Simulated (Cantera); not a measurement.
Source: NASA polynomial tables (part measured, part estimated), evaluated in Cantera. Values are per mole of reaction as written; species without (g) are pure solids or liquids, kept so even where they would boil at 1 bar. VO: taken at fixed stoichiometry.

**Question.** Between 523 and 2523 K, where is each reaction favourable under standard conditions?
- 2 H(g) + V2O3 = 2 VO + H2O(g)

**Answer.** 
- 2 H(g) + V2O3 = 2 VO + H2O(g): ΔG° is -289 kJ at 523 K and -117 kJ at 2523 K; it stays negative (K > 1). ΔH° is -373 kJ and ΔS° -102 J/K at 2523 K.
